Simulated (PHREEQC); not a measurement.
Part of a PHREEQC output (ion-association model, wateq4f.dat) (species under 1e-09 mol/kgw left out):

```
Initial solution 1.

-----------------------------Solution composition------------------------------

	Elements           Molality       Moles

	Ca                7.800e-03   7.800e-03
	Cl                1.560e-02   1.560e-02
	Fe(2)             3.900e-03   3.900e-03
	Na                3.800e-04   3.800e-04
	S(6)              4.090e-03   4.090e-03

----------------------------Description of solution----------------------------

                                       pH  =   5.713      Charge balance
                                       pe  =   4.000
                        Activity of water  =   0.999
                 Ionic strength (mol/kgw)  =   3.282e-02
                       Mass of water (kg)  =   1.000e+00
                 Total alkalinity (eq/kg)  =   1.159e-14
                       Temperature (°C)  =  57.00
                  Electrical balance (eq)  =   2.799e-13
 Percent error, 100*(Cat-|An|)/(Cat+|An|)  =   0.00
                               Iterations  =   5
                                  Total H  = 1.110124e+02
                                  Total O  = 5.552258e+01

----------------------------Distribution of species----------------------------

                                               Log       Log       Log    mole V
   Species          Molality    Activity  Molality  Activity     Gamma  cm³/mol

   H+              2.244e-06   1.938e-06    -5.649    -5.713    -0.064      0.00
   OH-             4.907e-08   4.071e-08    -7.309    -7.390    -0.081     (0)
   H2O             5.551e+01   9.995e-01     1.744    -0.000     0.000     18.30
Ca            7.800e-03
   Ca+2            6.737e-03   3.405e-03    -2.172    -2.468    -0.296     (0)
   CaSO4           1.063e-03   1.071e-03    -2.973    -2.970     0.003     (0)
   CaHSO4+         2.415e-08   2.019e-08    -7.617    -7.695    -0.078     (0)
Cl            1.560e-02
   Cl-             1.556e-02   1.293e-02    -1.808    -1.888    -0.081     (0)
   FeCl+           3.560e-05   2.992e-05    -4.449    -4.524    -0.075     (0)
Fe(2)         3.900e-03
   Fe+2            3.257e-03   1.677e-03    -2.487    -2.776    -0.288     (0)
   FeSO4           6.043e-04   6.089e-04    -3.219    -3.215     0.003     (0)
   FeCl+           3.560e-05   2.992e-05    -4.449    -4.524    -0.075     (0)
   FeOH+           2.819e-06   2.370e-06    -5.550    -5.625    -0.075     (0)
   FeHSO4+         1.189e-08   9.943e-09    -7.925    -8.003    -0.078     (0)
Na            3.800e-04
   Na+             3.773e-04   3.162e-04    -3.423    -3.500    -0.077     (0)
   NaSO4-          2.718e-06   2.292e-06    -5.566    -5.640    -0.074     (0)
S(6)          4.090e-03
   SO4-2           2.419e-03   1.204e-03    -2.616    -2.919    -0.303     (0)
   CaSO4           1.063e-03   1.071e-03    -2.973    -2.970     0.003     (0)
   FeSO4           6.043e-04   6.089e-04    -3.219    -3.215     0.003     (0)
   NaSO4-          2.718e-06   2.292e-06    -5.566    -5.640    -0.074     (0)
   HSO4-           5.892e-07   4.932e-07    -6.230    -6.307    -0.077     (0)
   CaHSO4+         2.415e-08   2.019e-08    -7.617    -7.695    -0.078     (0)
   FeHSO4+         1.189e-08   9.943e-09    -7.925    -8.003    -0.078     (0)

------------------------------Saturation indices-------------------------------

  Phase               SI** log IAP   log K(330 K,   1 atm)

  Gypsum           -0.74     -5.39   -4.64  CaSO4:2H2O
  H2(g)           -19.43    -22.70   -3.27  H2
  H2O(g)           -0.76     -0.00    0.76  H2O
  Halite           -7.04     -5.39    1.65  NaCl
  Melanterite      -3.80     -5.70   -1.90  FeSO4:7H2O
  Mirabilite      -10.16     -9.92    0.23  Na2SO4:10H2O
  O2(g)           -34.60    -37.65   -3.06  O2
  Portlandite     -11.64      8.96   20.60  Ca(OH)2
  Thenardite       -9.70     -9.92   -0.22  Na2SO4

**For a gas, SI = log10(fugacity). Fugacity = pressure * phi / 1 atm.
  For ideal gases, phi = 1.
```

**Question.** What share of the Ca does its main species hold, and what mean charge does dissolved Ca carry?

**Answer.** Ca+2 holds 86 % of the Ca; over all its species the charge per Ca is 1.73.

No solid was allowed to form. Constants without temperature data keep their 25 °C values here. Rows of some solids may be left out of the saturation table. The pe isn't typed and stays at its default of 4, so the indices of metals, sulfur and redox gases mean little. Solids whose constants lack an enthalpy keep their 25 °C log K in the table.
